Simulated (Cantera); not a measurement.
Input: 1 mol TiN, 0.012 mol N2, held at 2.30 bar.

Cantera equilibrium calculation (NASA polynomials, part measured and part estimated; ideal gas, pure solids and liquids). Candidate condensed phases: Ti, TiN; 10 gas species. Ions and electrons are included (thermal ionisation). Equilibrium is a limit: real reactors are often held back by kinetics, nucleation or transport. All values below are at 4750 K.

Base state: Ti 0.649, N2 0.332, N 0.00679, Ti+ 0.00580, e- 0.00579 (mole fractions); condensed: gas only.

Q: What changes in the equilibrium state with this change: TiN replaced by AlN?

A: 
```
species   before     after
-------  -------  --------
Al             0     0.650
N2         0.332     0.333
N        0.00679   0.00679
Ti         0.649         0
Ti+      0.00580         0
Al+            0   0.00473
Al2            0  0.000703
```
Further candidate phases: Al, AlN.
